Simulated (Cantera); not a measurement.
Feed: 1 mol CH₃SiCl₃, a varied amount of C₂H₂, 280 mol H₂, equilibrated at 77000 Pa.

These are equilibrium values from Cantera (NASA tables, ideal gas, pure condensed phases), not measurements of a reactor. Candidate condensed phases: C, C₆H₆, C₇H₈, C₈H₁₈, Si, SiC; 109 gas species. The feed counts by its element totals alone. The tables' values for SiCl₃ are old estimates. Rates play no part.

Stable condensed phases, one row left out:

```
T in K \ n(C₂H₂) in mol
         0.011 0.015 0.021 0.029  0.04 0.056 0.077  0.11  0.15   0.2  0.28  0.38  0.52
   1575      A     A     A     A     A     A     A     A     A     B     B     B     B
   1525      A     A     A     A     A     A     A     A     A     A     B     B     B
   1475      A     A     A     A     A     A     A     A     A     A     A     B     B
   1375      A     A     A     A     A     A     A     A     A     A     A     A     A
   1325      A     A     A     A     A     A     A     A     A     A     A     A     A
   1275      A     A     A     A     A     A     A     A     A     A     A     A     A
   1225      A     A     A     A     A     A     A     A     A     A     A     A     A
   1175      A     A     A     A     A     A     A     A     A     A     A     A     A
   1125      A     A     A     A     A     A     A     A     A     A     A     A     A
   1075      A     A     A     A     A     A     A     A     A     A     A     A     A
   1025      A     A     A     A     A     A     A     A     A     A     A     A     A
```

A: SiC; B: C + SiC.

**Question.** Give the row for 1425 K.

**Answer.** 0.011: SiC; 0.015: SiC; 0.021: SiC; 0.029: SiC; 0.04: SiC; 0.056: SiC; 0.077: SiC; 0.11: SiC; 0.15: SiC; 0.2: SiC; 0.28: SiC; 0.38: SiC; 0.52: C + SiC.
